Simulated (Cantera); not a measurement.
Premixed flame

A freely propagating, adiabatic, planar premixed flame of CH3OH : O2 : N2 = 1 : 1.07 : 4.03 (molar parts), equivalence ratio 1.4, unburnt at 323 K and 760 Torr; multicomponent transport, grid criteria slope 0.08 and curve 0.16, no radiation.

Cantera simulation using GRI-Mech 3.0 (53 species, 325 reactions); the numbers are that mechanism's predictions, not measurements. GRI-Mech 3.0 was tuned for natural gas; its chemistry of methanol as a main component is partial and can be far from experiment. Burning velocities carry a grid error of a few per cent, more on coarse grids.

```tsv
z (mm)	T (K)	u (m/s)	x CH3OH	x O2	x CH2CO	x HO2	x H2O2	x H2O
-0.840	323	0.549	0.164	0.175	<1e-8	5.72e-8	2.16e-7	2.44e-5
-0.560	325	0.556	0.163	0.174	<1e-8	1.08e-6	4.08e-6	0.000396
-0.420	336	0.578	0.161	0.172	1.02e-8	6.42e-6	2.32e-5	0.00204
-0.280	426	0.748	0.154	0.162	2.17e-7	7.39e-5	0.000198	0.0148
-0.140	861	1.59	0.113	0.124	3.16e-6	0.000845	0.00115	0.0738
-0.0700	1248	2.40	0.0623	0.0866	8.24e-6	0.00231	0.00169	0.127
0	1629	3.25	0.00981	0.0473	1.57e-5	0.00161	0.000237	0.182
0.0700	1765	3.55	0.000140	0.0243	4.09e-6	4.71e-5	1.04e-6	0.211
0.140	1808	3.62	5.49e-7	0.0117	2.81e-7	6.95e-6	3.42e-7	0.222
0.280	1853	3.69	<1e-8	0.00370	<1e-8	2.33e-6	2.69e-7	0.225
0.560	1899	3.76	<1e-8	0.00162	<1e-8	1.10e-6	1.84e-7	0.224
1.12	1945	3.83	<1e-8	0.000907	<1e-8	6.35e-7	1.15e-7	0.226
2.24	1985	3.90	<1e-8	0.000422	<1e-8	3.05e-7	6.23e-8	0.229
```
x: mole fraction of selected species; z is measured from the peak of heat release.

```
Quantity                      Value
------------------------  ---------
laminar burning velocity  54.7 cm/s
thermal thickness          0.280 mm
peak x(CH2CO)               1.57e-5
peak x(HO2)                 0.00281
peak x(H2O2)                0.00170
grid points                     131
```
